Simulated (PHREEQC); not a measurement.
Predominance of As at 25 °C: total As 3e-06 mol/kgw, C(4) 0.0007, in an inert sodium salt; pH is set by adding NaOH or an inert acid, and the ionic strength runs from 0.10 to 0.25 mol/kgw over the map. No CO2 enters from the air. The second axis is pe, inside the stability field of water, with full redox equilibrium; C(-4) is shut off. Only these solids could form: Arsenolite, As_native.  Each point names the form that holds most of the As.

The numbers come from PHREEQC with the ion-association model, wateq4f.dat.

Which form predominates at each of these points? (1) pH 3, pe 3.5 (Eh 0.21 V); (2) pH 5, pe 9.5 (Eh 0.56 V); (3) pH 13, pe 2 (Eh 0.12 V); (4) pH 13, pe 5 (Eh 0.30 V).

(1) H3AsO3 (aq); (2) H2AsO4-; (3) AsO4-3; (4) AsO4-3.

Phases and species missing from the database can't appear, and slow reactions may keep a real system off this map.
